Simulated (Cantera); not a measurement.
Cantera with NASA thermochemical tables; ideal gases at 1 bar, condensed phases pure. Values are per mole of reaction as written; species without (g) are pure solids or liquids, kept so even where they would boil at 1 bar. VN, VO: taken at fixed stoichiometry.

Problem. Between 300 and 2000 K, where is each reaction favourable under standard conditions?
- V2O3 + H2O2(g) = V2O5 + H2(g)
- 2 V + NO(g) = VO + VN

Solution. 
- V2O3 + H2O2(g) = V2O5 + H2(g): ΔG° is -174 kJ at 300 K and -156 kJ at 2000 K; it stays negative (K > 1). ΔH° is -119 kJ and ΔS° 19 J/K at 2000 K.
- 2 V + NO(g) = VO + VN: ΔG° is -683 kJ at 300 K and -386 kJ at 2000 K; it stays negative (K > 1). ΔH° is -708 kJ and ΔS° -161 J/K at 2000 K.
